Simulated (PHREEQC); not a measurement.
Part of a PHREEQC output (ion-association model, phreeqc.dat) (species under 1e-09 mol/kgw left out):

```
Initial solution 1.

-----------------------------Solution composition------------------------------

	Elements           Molality       Moles

	K                 6.328e-02   6.328e-02
	N(-3)             7.100e-02   7.100e-02
	P                 2.100e-02   2.100e-02
	Si                1.400e-04   1.400e-04

----------------------------Description of solution----------------------------

                                       pH  =  11.856      Charge balance
                                       pe  =   4.000
    Specific Conductance (µS/cm,  25°C)  = 7446
                        Density (g/cm³)  =   1.00077
                               Volume (L)  =   1.00509
                        Activity of water  =   0.997
                 Ionic strength (mol/kgw)  =   1.074e-01
                       Mass of water (kg)  =   1.000e+00
                 Total alkalinity (eq/kg)  =   1.133e-01
                       Temperature (°C)  =  25.00
                  Electrical balance (eq)  =  -4.059e-15
 Percent error, 100*(Cat-|An|)/(Cat+|An|)  =  -0.00
                               Iterations  =  12
                                  Total H  = 1.112449e+02
                                  Total O  = 5.560035e+01

----------------------------Distribution of species----------------------------

                                               Log       Log       Log    mole V
   Species          Molality    Activity  Molality  Activity     Gamma  cm³/mol

   OH-             9.572e-03   7.238e-03    -2.019    -2.140    -0.121     -3.71
   H2O             5.551e+01   9.972e-01     1.744    -0.001     0.000     18.07
K             6.328e-02
   K+              6.290e-02   4.774e-02    -1.201    -1.321    -0.120      9.25
   KHPO4-          3.849e-04   3.018e-04    -3.415    -3.520    -0.106     38.51
N(-3)         7.100e-02
   NH3             7.076e-02   7.253e-02    -1.150    -1.139     0.011     24.42
   NH4+            2.403e-04   1.775e-04    -3.619    -3.751    -0.132     18.18
P             2.100e-02
   PO4-3           1.180e-02   1.048e-03    -1.928    -2.980    -1.051    -20.83
   HPO4-2          8.818e-03   3.242e-03    -2.055    -2.489    -0.435      7.83
   KHPO4-          3.849e-04   3.018e-04    -3.415    -3.520    -0.106     38.51
   H2PO4-          9.288e-08   7.281e-08    -7.032    -7.138    -0.106     33.61
Si            1.400e-04
   H3SiO4-         1.266e-04   9.675e-05    -3.898    -4.014    -0.117     28.25
   H2SiO4-2        1.249e-05   4.720e-06    -4.903    -5.326    -0.423     (0)
   H4SiO4          8.927e-07   9.150e-07    -6.049    -6.039     0.011     52.08

------------------------------Saturation indices-------------------------------

  Phase               SI** log IAP   log K(298 K,   1 atm)

  Chalcedony       -2.48     -6.04   -3.55  SiO2
  H2(g)           -31.76    -34.86   -3.10  H2
  H2O(g)           -1.50     -0.00    1.50  H2O
  NH3(g)           -2.94     -1.14    1.80  NH3
  O2(g)           -19.77    -22.66   -2.89  O2
  Quartz           -2.06     -6.04   -3.98  SiO2
  SiO2(a)          -3.32     -6.04   -2.71  SiO2

**For a gas, SI = log10(fugacity). Fugacity = pressure * phi / 1 atm.
  For ideal gases, phi = 1.
```

**Question.** What share of the P does its main species hold, and what mean charge does dissolved P carry?

**Answer.** PO4-3 holds 56 % of the P; over all its species the charge per P is -2.54.

Precipitation was switched off in this run. Species that the database lacks are ignored. Rows of some solids may be left out of the saturation table. The pe isn't typed and stays at its default of 4, so the indices of metals, sulfur and redox gases mean little.
